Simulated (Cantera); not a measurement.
Feed: 1 mol SiC, 0.047 mol CO2, 290 mol N2, at 1425 °C and 0.110 Pa.

These are equilibrium values from Cantera (NASA tables, ideal gas, pure condensed phases), not measurements of a reactor. Candidate condensed phases: C, Si, SiC, SiO2, Si2N2O, Si3N4; 34 gas species. The numbers say what is thermodynamically allowed, not how fast it happens.

Base state: N2 0.996, Si 0.00339, CO 0.000322, SiC2 2.63e-5 (mole fractions); condensed: C(graphite).

**Question.** What changes in the equilibrium state with this change: pressure from 0.110 Pa to 530 Pa?

**Answer.** 
```
species             before     after
----------------  --------  --------
N2                   0.996     1.000
CO                0.000322  0.000251
SiO                5.06e-7   7.28e-5
Si                 0.00339   1.54e-5
SiC2               2.63e-5   1.68e-9
C(graphite), mol     0.934         0
SiC(s), mol              0     0.974
```
